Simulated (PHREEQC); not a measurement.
A made-up water analysis in mg/L, 20 °C, pH 6.29, pe 9.5: Na 0.199; K 0.00776; Ca 0.114; Mg 0.00923; Cl 0.279; S(6) as SO4 0.099; Alkalinity as HCO3 0.318; Si as SiO2 0.000403; Li 0.000984.

Valence states are taken as typed.

Computed with PHREEQC (ion-association model, phreeqc.dat).

Task: Give the saturation index SI = log(IAP/K) of Quartz (SiO2), SiO2(a) (SiO2), Chalcedony (SiO2), before anything precipitates. Which could form?

Result: Quartz -4.12; SiO2(a) -5.42; Chalcedony -4.56. All of them are undersaturated. (pH 6.29.)

A positive SI says that a solid can form, not how fast.
